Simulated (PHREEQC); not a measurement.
Predominance of Al at 25 °C: total Al 0.0006 mol/kgw, in an inert sodium salt; pH is set by adding NaOH or an inert acid, and the ionic strength runs from 0.10 to 0.26 mol/kgw over the map. No CO2 enters from the air. The second axis is log10 of total F in mol/kgw; Al is present as Al, under 0.21 atm of O2. Solids allowed: Gibbsite. Others were left out.  Each point names the form that holds most of the Al.

Computed with PHREEQC (ion-association model, wateq4f.dat).

```
log total F | pH from 4 to 13 in steps of 0.56
  -2.6 | 44444111111112222
 -2.93 | 55511111111112222
 -3.27 | 66111111111112222
  -3.6 | 31111111111112222
 -3.93 | 31111111111112222
 -4.27 | 31111111111112222
  -4.6 | 31111111111112222
 -4.93 | 31111111111112222
 -5.27 | 31111111111112222
  -5.6 | 31111111111112222
 -5.93 | 31111111111112222
 -6.27 | 31111111111112222
  -6.6 | 31111111111112222
```

Key: 1 = Gibbsite (solid), 2 = Al(OH)4-, 3 = Al+3, 4 = AlF3 (aq), 5 = AlF2+, 6 = AlF+2.

Phases and species missing from the database can't appear, and slow reactions may keep a real system off this map. Fluoro complexes past AlF4- and FeF3 are missing from the database.
